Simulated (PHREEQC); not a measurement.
PHREEQC input (ion-association model, phreeqc.dat):

```
SOLUTION 1
  temp 70
  units mol/kgw
  pH 7 charge
  Cl 0.203
  Cu(2) 0.0015
  S(6) 0.2
  K 0.2
END
```

Output (species under 1e-10 mol/kgw left out):

```
Initial solution 1.

-----------------------------Solution composition------------------------------

	Elements           Molality       Moles

	Cl                2.030e-01   2.030e-01
	Cu(2)             1.500e-03   1.500e-03
	K                 2.000e-01   2.000e-01
	S(6)              2.000e-01   2.000e-01

----------------------------Description of solution----------------------------

                                       pH  =   0.781      Charge balance
                                       pe  =   4.000
    Specific Conductance (µS/cm,  70°C)  = 182607
                        Density (g/cm³)  =   0.99819
                               Volume (L)  =   1.03660
                        Activity of water  =   0.986
                 Ionic strength (mol/kgw)  =   4.294e-01
                       Mass of water (kg)  =   1.000e+00
                 Total alkalinity (eq/kg)  =  -4.000e-01
                       Temperature (°C)  =  70.00
                  Electrical balance (eq)  =   1.542e-09
 Percent error, 100*(Cat-|An|)/(Cat+|An|)  =   0.00
                               Iterations  =   8
                                  Total H  = 1.114124e+02
                                  Total O  = 5.630622e+01

----------------------------Distribution of species----------------------------

                                               Log       Log       Log    mole V
   Species          Molality    Activity  Molality  Activity     Gamma  cm³/mol

   H+              2.198e-01   1.657e-01    -0.658    -0.781    -0.123      0.00
   H2O             5.551e+01   9.861e-01     1.744    -0.006     0.000     18.43
Cl            2.030e-01
   Cl-             2.023e-01   1.289e-01    -0.694    -0.890    -0.196     18.60
   CuCl+           6.279e-04   4.013e-04    -3.202    -3.397    -0.194     -5.02
   CuCl2           3.839e-05   4.238e-05    -4.416    -4.373     0.043     62.72
   CuCl3-          6.061e-08   3.874e-08    -7.217    -7.412    -0.194     (0)
   CuCl4-2         3.072e-10   6.186e-11    -9.513   -10.209    -0.696     (0)
Cu(2)         1.500e-03
   Cu+2            7.276e-04   1.706e-04    -3.138    -3.768    -0.630    -26.19
   CuCl+           6.279e-04   4.013e-04    -3.202    -3.397    -0.194     -5.02
   CuSO4           1.061e-04   1.171e-04    -3.974    -3.931     0.043     16.49
   CuCl2           3.839e-05   4.238e-05    -4.416    -4.373     0.043     62.72
   CuCl3-          6.061e-08   3.874e-08    -7.217    -7.412    -0.194     (0)
   CuCl4-2         3.072e-10   6.186e-11    -9.513   -10.209    -0.696     (0)
K             2.000e-01
   K+              1.936e-01   1.221e-01    -0.713    -0.913    -0.200     10.44
   KSO4-           6.402e-03   4.358e-03    -2.194    -2.361    -0.167     35.01
S(6)          2.000e-01
   HSO4-           1.802e-01   1.279e-01    -0.744    -0.893    -0.149     42.21
   SO4-2           1.326e-02   2.567e-03    -1.877    -2.591    -0.713     19.25
   KSO4-           6.402e-03   4.358e-03    -2.194    -2.361    -0.167     35.01
   CuSO4           1.061e-04   1.171e-04    -3.974    -3.931     0.043     16.49

------------------------------Saturation indices-------------------------------

  Phase               SI** log IAP   log K(343 K,   1 atm)

  H2(g)            -9.74    -12.88   -3.14  H2
  H2O(g)           -0.52     -0.01    0.51  H2O
  O2(g)           -50.92    -54.01   -3.09  O2
  Sylvite          -2.90     -1.80    1.10  KCl

**For a gas, SI = log10(fugacity). Fugacity = pressure * phi / 1 atm.
  For ideal gases, phi = 1.
```

This is a speciation only: nothing precipitates in the calculation. Species that the database lacks are ignored. Away from 25 °C the constants follow the database's enthalpies or fits; those with neither stay at their 25 °C values. Rows of some solids may be left out of the saturation table. The pe isn't typed and stays at its default of 4, so the indices of metals, sulfur and redox gases mean little. Solids whose constants lack an enthalpy keep their 25 °C log K in the table.
